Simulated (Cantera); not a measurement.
# Stirred combustor or abatement burner

A perfectly stirred reactor is fed with 7.75 % C2H6, 19.4 % O2, 72.9 % N2, at 3600 Torr; it is adiabatic with a 400 K inlet, and is followed from long to short residence time, starting on the burning branch (τ in s: 0.1, 0.044, 0.019, 0.0083, 0.0036, 0.0015, 0.00067, 0.00029, 0.00012, 5.4e-05, 2.3e-05, 1e-05, 4.4e-06).

Model: GRI-Mech 3.0 (53 species, 325 reactions), integrated in Cantera.

```tsv
τ (s)	T (K)	x C2H6	x O2	x NO2	x HO2	x CH4
0.10	2107	3.39e-7	4.71e-5	6.59e-10	1.53e-8	0.000127
0.044	2106	7.58e-7	9.57e-5	9.37e-10	3.24e-8	0.000221
0.019	2105	1.72e-6	0.000195	1.34e-9	7.11e-8	0.000365
0.0083	2103	3.79e-6	0.000380	1.93e-9	1.55e-7	0.000539
0.0036	2099	8.20e-6	0.000711	2.84e-9	3.42e-7	0.000708
0.0015	2090	1.79e-5	0.00132	4.28e-9	7.84e-7	0.000860
0.00067	2077	3.68e-5	0.00232	6.08e-9	1.71e-6	0.00102
0.00029	2050	8.21e-5	0.00439	8.20e-9	4.05e-6	0.00132
0.00012	1982	0.000244	0.0102	9.50e-9	1.26e-5	0.00217
5.4e-5	400	0.0775	0.194	<1e-12	<1e-12	<1e-12
2.3e-5	400	0.0775	0.194	<1e-12	<1e-12	<1e-12
1.0e-5	400	0.0775	0.194	<1e-12	<1e-12	<1e-12
4.4e-6	400	0.0775	0.194	<1e-12	<1e-12	<1e-12
```
x: mole fraction; the columns are a selection and need not sum to one.
